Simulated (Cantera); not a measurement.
An adiabatic, constant-volume homogeneous reactor starts with 2.84 % C2H4, 10.5 % O2, 86.6 % N2, equivalence ratio 0.81, at 1775 K and 10.0 bar.

Computed with Cantera and GRI-Mech 3.0 (53 species, 325 reactions). GRI-Mech 3.0 was tuned for natural gas; its chemistry of ethylene as a main component is partial and can be far from experiment.

Question: Predict: time of steepest temperature rise; temperature at 6.00 s; equilibrium temperature; x(O2) at 6.00 s; x(CO2) at 6.00 s; x(HO2) at 6.00 s.

Answer: 
```json
{
 "time_of_steepest_temperature_rise": "2.64 µs",
 "temperature at 6.00 s": "2799 K",
 "equilibrium_temperature": "2799 K",
 "x(O2) at 6.00 s": "0.0187 (gas-phase equilibrium 0.0187)",
 "x(CO2) at 6.00 s": "0.0440 (gas-phase equilibrium 0.0440)",
 "x(HO2) at 6.00 s": "6.64e-6 (gas-phase equilibrium 6.64e-6)"
}
```
